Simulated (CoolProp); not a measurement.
R1123 at 293.15 K and 0.246 MPa is throttled through a valve to 0.157 MPa with no heat exchange. Each further row changes one setting.

Values from CoolProp's reference Helmholtz-energy equation of state, Akasaka 2020.

| case | temperature change (K) | final density (kg/m³) |
|---|---|---|
| as stated | [?] | [?] |
| outlet pressure 0.0471 MPa | [?] | [?] |
| outlet pressure 0.204 MPa | [?] | [?] |

Q: What belongs in the gaps?

A: 
- as stated, temperature change (K): -1.3
- as stated, final density (kg/m³): 5.41
- outlet pressure 0.0471 MPa, temperature change (K): -2.8
- outlet pressure 0.0471 MPa, final density (kg/m³): 1.61
- outlet pressure 0.204 MPa, temperature change (K): -0.6
- outlet pressure 0.204 MPa, final density (kg/m³): 7.05
